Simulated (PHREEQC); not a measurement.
Part of a PHREEQC output (ion-association model, wateq4f.dat) (species under 1e-09 mol/kgw left out):

```
Initial solution 1.

-----------------------------Solution composition------------------------------

	Elements           Molality       Moles

	As(3)             2.800e-03   2.800e-03
	Cl                6.300e-03   6.300e-03
	N(-3)             1.400e-01   1.400e-01
	Na                9.100e-03   9.100e-03

----------------------------Description of solution----------------------------

                                       pH  =  11.195      Charge balance
                                       pe  =   4.000
                        Activity of water  =   0.997
                 Ionic strength (mol/kgw)  =   1.082e-02
                       Mass of water (kg)  =   1.000e+00
                 Total alkalinity (eq/kg)  =   1.428e-01
                       Temperature (°C)  =  25.00
                  Electrical balance (eq)  =   1.373e-14
 Percent error, 100*(Cat-|An|)/(Cat+|An|)  =   0.00
                               Iterations  =   9
                                  Total H  = 1.114415e+02
                                  Total O  = 5.551636e+01

----------------------------Distribution of species----------------------------

                                               Log       Log       Log    mole V
   Species          Molality    Activity  Molality  Activity     Gamma  cm³/mol

   OH-             1.745e-03   1.564e-03    -2.758    -2.806    -0.047     (0)
   H2O             5.551e+01   9.973e-01     1.744    -0.001     0.000     18.07
As(3)         2.800e-03
   H2AsO3-         2.776e-03   2.495e-03    -2.557    -2.603    -0.046     (0)
   H3AsO3          2.244e-05   2.249e-05    -4.649    -4.648     0.001     (0)
   HAsO3-2         1.196e-06   7.800e-07    -5.922    -6.108    -0.186     (0)
Cl            6.300e-03
   Cl-             6.300e-03   5.651e-03    -2.201    -2.248    -0.047     (0)
N(-3)         1.400e-01
   NH3             1.383e-01   1.383e-01    -0.859    -0.859     0.000     (0)
   NH4+            1.723e-03   1.549e-03    -2.764    -2.810    -0.046     (0)
Na            9.100e-03
   Na+             9.100e-03   8.188e-03    -2.041    -2.087    -0.046     (0)

------------------------------Saturation indices-------------------------------

  Phase               SI** log IAP   log K(298 K,   1 atm)

  Arsenolite       -7.91     -9.29   -1.38  As2O3
  As_native       -37.70    -50.23  -12.53  As
  Claudetite       -7.95     -9.29   -1.34  As2O3
  H2(g)           -30.39    -33.54   -3.15  H2
  H2O(g)           -1.51     -0.00    1.51  H2O
  Halite           -5.92     -4.33    1.58  NaCl
  NH3(g)           -2.63     -0.86    1.77  NH3
  O2(g)           -22.41    -25.30   -2.89  O2

**For a gas, SI = log10(fugacity). Fugacity = pressure * phi / 1 atm.
  For ideal gases, phi = 1.
```

**Question.** What share of the N does its main species hold, and what mean charge does dissolved N carry?

**Answer.** NH3 holds 99 % of the N; over all its species the charge per N is 0.01.

No solid was allowed to form. Complexes and solids missing from the database can't appear. Rows of some solids may be left out of the saturation table. The pe isn't typed and stays at its default of 4, so the indices of metals, sulfur and redox gases mean little.
